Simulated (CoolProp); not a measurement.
A single-stage vapour-compression cycle with the fluid: evaporating at 221.15 K (dew point), condensing at 283.15 K (bubble point), superheat 5 K, subcooling 0 K, compressor efficiency 0.85, no pressure losses. The same conditions are run with several fluids, on thermodynamics alone (safety and materials aside).

Computed with CoolProp (reference Helmholtz-energy equation of state of each fluid (R125: Lemmon 2005; R227EA: Lemmon 2016; isobutene: Lemmon 2005; hydrogen chloride: Thol 2018; R1234yf: Lemmon 2022)).

| fluid | cooling COP | pressure ratio | discharge temperature (K) | refrigerating effect (kJ/kg) | volumetric capacity (kJ/m³) |
|---|---|---|---|---|---|
| R125 | 2.08 | 10.9 | 301.6 | 95.9 | 528 |
| R227EA | 2.09 | 17.5 | 286.6 | 82.9 | 121 |
| isobutene | 2.40 | 16.5 | 315.6 | 303 | 104 |
| hydrogen chloride | 2.06 | 6.85 | 414.0 | 293 | 3000 |
| R1234yf | 2.21 | 13.1 | 299.6 | 119 | 245 |
